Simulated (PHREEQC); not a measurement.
Part of a PHREEQC output (ion-association model, phreeqc.dat) (species under 1e-09 mol/kgw left out):

```
Initial solution 1.

-----------------------------Solution composition------------------------------

	Elements           Molality       Moles

	Cu(2)             2.100e-04   2.100e-04
	S(6)              1.910e-03   1.910e-03

----------------------------Description of solution----------------------------

                                       pH  =   2.541      Charge balance
                                       pe  =   4.000
    Specific Conductance (µS/cm,  20°C)  = 1139
                        Density (g/cm³)  =   0.99837
                               Volume (L)  =   1.00183
                        Activity of water  =   1.000
                 Ionic strength (mol/kgw)  =   5.189e-03
                       Mass of water (kg)  =   1.000e+00
                 Total alkalinity (eq/kg)  =  -3.400e-03
                       Temperature (°C)  =  20.00
                  Electrical balance (eq)  =   2.602e-18
 Percent error, 100*(Cat-|An|)/(Cat+|An|)  =   0.00
                               Iterations  =  10
                                  Total H  = 1.110158e+02
                                  Total O  = 5.551386e+01

----------------------------Distribution of species----------------------------

                                               Log       Log       Log    mole V
   Species          Molality    Activity  Molality  Activity     Gamma  cm³/mol

   H+              3.085e-03   2.879e-03    -2.511    -2.541    -0.030      0.00
   H2O             5.551e+01   9.999e-01     1.744    -0.000     0.000     18.05
Cu(2)         2.100e-04
   Cu+2            1.795e-04   1.338e-04    -3.746    -3.874    -0.128    -26.45
   CuSO4           3.052e-05   3.055e-05    -4.515    -4.515     0.001     12.42
S(6)          1.910e-03
   SO4-2           1.565e-03   1.159e-03    -2.806    -2.936    -0.131     13.94
   HSO4-           3.146e-04   2.915e-04    -3.502    -3.535    -0.033     39.94
   CuSO4           3.052e-05   3.055e-05    -4.515    -4.515     0.001     12.42

------------------------------Saturation indices-------------------------------

  Phase               SI** log IAP   log K(293 K,   1 atm)

  H2(g)           -13.12    -16.21   -3.09  H2
  H2O(g)           -1.63     -0.00    1.63  H2O
  O2(g)           -58.75    -61.60   -2.85  O2

**For a gas, SI = log10(fugacity). Fugacity = pressure * phi / 1 atm.
  For ideal gases, phi = 1.
```

Task: What share of the Cu does its main species hold, and what mean charge does dissolved Cu carry?

Result: Cu+2 holds 85 % of the Cu; over all its species the charge per Cu is 1.71.

No solid was allowed to form. Species that the database lacks are ignored. Rows of some solids may be left out of the saturation table. The pe isn't typed and stays at its default of 4, so the indices of metals, sulfur and redox gases mean little.
